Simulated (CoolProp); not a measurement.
A simple Rankine cycle with CF3OCH3 (HFE-143m): condensing at 292.15 K, boiler at 1.4 MPa, turbine inlet 347.3 K, turbine efficiency 0.8, pump efficiency 0.8, no recuperator. Each further row changes one setting.

Model: reference Helmholtz-energy equation of state, Akasaka 2012, in CoolProp.

```tsv
case	thermal efficiency (%)	net work (kJ/kg)	heat in (kJ/kg)	turbine exit temperature (K)	volume ratio over the turbine
as stated	8.3	[?]	223	[?]	3.04
turbine inlet 367.3 K	8.3	[?]	[?]	334.3	2.97
condensing temperature 284.15 K	9.8	22.9	235	[?]	[?]
boiler pressure 0.98 MPa	[?]	13.4	232	326.0	2.05
turbine efficiency 0.7	7.2	[?]	223	315.1	3.08
```

Q: Fill in the missing entries.

A: 
- as stated, net work (kJ/kg): 18.5
- as stated, turbine exit temperature (K): 312.8
- turbine inlet 367.3 K, net work (kJ/kg): 20.6
- turbine inlet 367.3 K, heat in (kJ/kg): 248
- condensing temperature 284.15 K, turbine exit temperature (K): 305.9
- condensing temperature 284.15 K, volume ratio over the turbine: 3.90
- boiler pressure 0.98 MPa, thermal efficiency (%): 5.8
- turbine efficiency 0.7, net work (kJ/kg): 16.0
